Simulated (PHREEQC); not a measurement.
Part of a PHREEQC output (ion-association model, phreeqc.dat) (species under 1e-09 mol/kgw left out):

```
Initial solution 1.

-----------------------------Solution composition------------------------------

	Elements           Molality       Moles

	F                 2.700e-03   2.700e-03
	K                 2.600e-01   2.600e-01
	Na                1.680e-03   1.680e-03
	P                 8.400e-04   8.400e-04

----------------------------Description of solution----------------------------

                                       pH  =  13.243      Charge balance
                                       pe  =   4.000
    Specific Conductance (µS/cm,  25°C)  = 53895
                        Density (g/cm³)  =   1.01013
                               Volume (L)  =   1.00453
                        Activity of water  =   0.991
                 Ionic strength (mol/kgw)  =   2.642e-01
                       Mass of water (kg)  =   1.000e+00
                 Total alkalinity (eq/kg)  =   2.581e-01
                       Temperature (°C)  =  25.00
                  Electrical balance (eq)  =   8.440e-15
 Percent error, 100*(Cat-|An|)/(Cat+|An|)  =   0.00
                               Iterations  =  12
                                  Total H  = 1.112689e+02
                                  Total O  = 5.576605e+01

----------------------------Distribution of species----------------------------

                                               Log       Log       Log    mole V
   Species          Molality    Activity  Molality  Activity     Gamma  cm³/mol

   OH-             2.565e-01   1.755e-01    -0.591    -0.756    -0.165     -3.37
   H2O             5.551e+01   9.911e-01     1.744    -0.004     0.000     18.07
F             2.700e-03
   F-              2.699e-03   1.847e-03    -2.569    -2.734    -0.165     -0.86
   NaF             1.234e-06   1.312e-06    -5.909    -5.882     0.026      7.26
K             2.600e-01
   K+              2.600e-01   1.795e-01    -0.585    -0.746    -0.161      9.40
   KHPO4-          1.957e-06   1.427e-06    -5.708    -5.846    -0.137     38.87
Na            1.680e-03
   Na+             1.679e-03   1.234e-03    -2.775    -2.909    -0.134     -0.85
   NaF             1.234e-06   1.312e-06    -5.909    -5.882     0.026      7.26
   NaHPO4-         1.345e-08   9.810e-09    -7.871    -8.008    -0.137     52.41
P             8.400e-04
   PO4-3           8.229e-04   3.215e-05    -3.085    -4.493    -1.408    -19.40
   HPO4-2          1.509e-05   4.076e-06    -4.821    -5.390    -0.569      8.53
   KHPO4-          1.957e-06   1.427e-06    -5.708    -5.846    -0.137     38.87
   NaHPO4-         1.345e-08   9.810e-09    -7.871    -8.008    -0.137     52.41

------------------------------Saturation indices-------------------------------

  Phase               SI** log IAP   log K(298 K,   1 atm)

  H2(g)           -34.53    -37.64   -3.10  H2
  H2O(g)           -1.51     -0.00    1.50  H2O
  O2(g)           -14.22    -17.12   -2.89  O2

**For a gas, SI = log10(fugacity). Fugacity = pressure * phi / 1 atm.
  For ideal gases, phi = 1.
```

What share of the P does its main species hold, and what mean charge does dissolved P carry?

PO4-3 holds 98 % of the P; over all its species the charge per P is -2.98.

No solid was allowed to form. Rows of some solids may be left out of the saturation table. The pe isn't typed and stays at its default of 4, so the indices of metals, sulfur and redox gases mean little.
